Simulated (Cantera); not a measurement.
An adiabatic, constant-volume homogeneous reactor starts with CH₄ : O₂ : N₂ = 1 : 1.67 : 6.27 (molar parts), equivalence ratio 1.2, at 1250 K and 9.87 atm. Integrator tolerance rtol = 1e-08.

Model: GRI-Mech 3.0 (53 species, 325 reactions), integrated in Cantera. Above 3000 K some thermodynamic fits are extrapolated.

What does this change do: N2 6.27 to 17 parts?


```tsv
quantity	before	after
time of steepest temperature rise	2.69 ms	7.39 ms
temperature at 2.00 s	3046 K	2323 K
equilibrium temperature	3046 K	2323 K
x(CH₄) at 2.00 s	2.85e-12 (gas-phase equilibrium 3.39e-12)	<1e-12 (gas-phase equilibrium 1.10e-12)
x(O₂) at 2.00 s	0.00377 (gas-phase equilibrium 0.00377)	1.70e-5 (gas-phase equilibrium 1.70e-5)
x(CH₂O) at 2.00 s	1.81e-8 (gas-phase equilibrium 1.81e-8)	1.91e-9 (gas-phase equilibrium 1.91e-9)
x(H₂O₂) at 2.00 s	1.00e-6 (gas-phase equilibrium 1.00e-6)	7.39e-9 (gas-phase equilibrium 7.39e-9)
x(C₂H) at 2.00 s	<1e-12 (gas-phase equilibrium <1e-12)	<1e-12 (gas-phase equilibrium <1e-12)
x(CH₂CO) at 2.00 s	<1e-12 (gas-phase equilibrium <1e-12)	<1e-12 (gas-phase equilibrium <1e-12)
x(CO₂) at 2.00 s	0.0467 (gas-phase equilibrium 0.0467)	0.0285 (gas-phase equilibrium 0.0285)
```

What does this change do: pressure from 9.87 atm to 0.987 atm?


```json
[
 {"quantity": "time of steepest temperature rise", "before": "2.69 ms", "after": "23.8 ms"},
 {"quantity": "temperature at 2.00 s", "before": "3046 K", "after": "2868 K"},
 {"quantity": "equilibrium temperature", "before": "3046 K", "after": "2868 K"},
 {"quantity": "x(CH₄) at 2.00 s", "before": "2.85e-12 (gas-phase equilibrium 3.39e-12)", "after": "<1e-12 (gas-phase equilibrium <1e-12)"},
 {"quantity": "x(O₂) at 2.00 s", "before": "0.00377 (gas-phase equilibrium 0.00377)", "after": "0.00730 (gas-phase equilibrium 0.00730)"},
 {"quantity": "x(CH₂O) at 2.00 s", "before": "1.81e-8 (gas-phase equilibrium 1.81e-8)", "after": "2.12e-9 (gas-phase equilibrium 2.12e-9)"},
 {"quantity": "x(H₂O₂) at 2.00 s", "before": "1.00e-6 (gas-phase equilibrium 1.00e-6)", "after": "3.03e-7 (gas-phase equilibrium 3.03e-7)"},
 {"quantity": "x(C₂H) at 2.00 s", "before": "<1e-12 (gas-phase equilibrium <1e-12)", "after": "<1e-12 (gas-phase equilibrium <1e-12)"},
 {"quantity": "x(CH₂CO) at 2.00 s", "before": "<1e-12 (gas-phase equilibrium <1e-12)", "after": "<1e-12 (gas-phase equilibrium <1e-12)"},
 {"quantity": "x(CO₂) at 2.00 s", "before": "0.0467 (gas-phase equilibrium 0.0467)", "after": "0.0418 (gas-phase equilibrium 0.0418)"}
]
```
